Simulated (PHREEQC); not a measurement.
# Metal-bearing waste water: an equilibrium model

Consider water at 68 °C with 0.0011 mol/kgw MnSO4, 0.031 mol/kgw CaCl2 and 0.023 mol/kgw NaCl. Closed to the air; pH follows from the charge balance.

Model: acid-base model without metal-ligand complexes, phreeqc.dat, run in PHREEQC.

Give the saturation index SI = log(IAP/K) of Halite (NaCl), Gypsum (CaSO4:2H2O), before anything precipitates. Which could form?

Halite -4.56; Gypsum -0.74. All of them are undersaturated. (pH 6.23.)

Constants without temperature data keep their 25 °C values here.
